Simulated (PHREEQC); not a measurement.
Part of a PHREEQC output (ion-association model, phreeqc.dat) (species under 1e-09 mol/kgw left out):

```
Initial solution 1.

-----------------------------Solution composition------------------------------

	Elements           Molality       Moles

	Cl                3.700e-02   3.700e-02
	K                 2.700e-02   2.700e-02
	Na                2.770e-01   2.770e-01
	P                 2.400e-01   2.400e-01

----------------------------Description of solution----------------------------

                                       pH  =   5.810      Charge balance
                                       pe  =   4.000
    Specific Conductance (µS/cm,  20°C)  = 18087
                        Density (g/cm³)  =   1.02166
                               Volume (L)  =   1.01011
                        Activity of water  =   0.990
                 Ionic strength (mol/kgw)  =   3.240e-01
                       Mass of water (kg)  =   1.000e+00
                 Total alkalinity (eq/kg)  =   2.700e-02
                       Temperature (°C)  =  20.00
                  Electrical balance (eq)  =   2.084e-15
 Percent error, 100*(Cat-|An|)/(Cat+|An|)  =   0.00
                               Iterations  =  11
                                  Total H  = 1.114654e+02
                                  Total O  = 5.646622e+01

----------------------------Distribution of species----------------------------

                                               Log       Log       Log    mole V
   Species          Molality    Activity  Molality  Activity     Gamma  cm³/mol

   H+              1.984e-06   1.549e-06    -5.702    -5.810    -0.107      0.00
   OH-             6.535e-09   4.376e-09    -8.185    -8.359    -0.174     -3.49
   H2O             5.551e+01   9.902e-01     1.744    -0.004     0.000     18.05
Cl            3.700e-02
   Cl-             3.700e-02   2.524e-02    -1.432    -1.598    -0.166     18.38
K             2.700e-02
   K+              2.671e-02   1.809e-02    -1.573    -1.743    -0.169      9.27
   KHPO4-          2.925e-04   2.102e-04    -3.534    -3.677    -0.143     39.31
Na            2.770e-01
   Na+             2.738e-01   1.997e-01    -0.563    -0.700    -0.137     -1.05
   NaHPO4-         3.231e-03   2.322e-03    -2.491    -2.634    -0.143     55.16
P             2.400e-01
   H2PO4-          2.129e-01   1.530e-01    -0.672    -0.815    -0.143     34.14
   HPO4-2          2.351e-02   5.962e-03    -1.629    -2.225    -0.596      8.79
   NaHPO4-         3.231e-03   2.322e-03    -2.491    -2.634    -0.143     55.16
   KHPO4-          2.925e-04   2.102e-04    -3.534    -3.677    -0.143     39.31
   H3PO4           3.049e-05   3.285e-05    -4.516    -4.483     0.032     47.12
   PO4-3           4.776e-08   1.568e-09    -7.321    -8.805    -1.484    -18.75

------------------------------Saturation indices-------------------------------

  Phase               SI** log IAP   log K(293 K,   1 atm)

  H2(g)           -19.66    -22.75   -3.09  H2
  H2O(g)           -1.64     -0.00    1.63  H2O
  Halite           -3.86     -2.30    1.57  NaCl
  O2(g)           -45.68    -48.53   -2.85  O2
  Sylvite          -4.22     -3.34    0.87  KCl

**For a gas, SI = log10(fugacity). Fugacity = pressure * phi / 1 atm.
  For ideal gases, phi = 1.
```

**Question.** What share of the K does its main species hold, and what mean charge does dissolved K carry?

**Answer.** K+ holds 99 % of the K; over all its species the charge per K is 0.98.

This is a speciation only: nothing precipitates in the calculation. Complexes and solids missing from the database can't appear. Rows of some solids may be left out of the saturation table. The pe isn't typed and stays at its default of 4, so the indices of metals, sulfur and redox gases mean little.
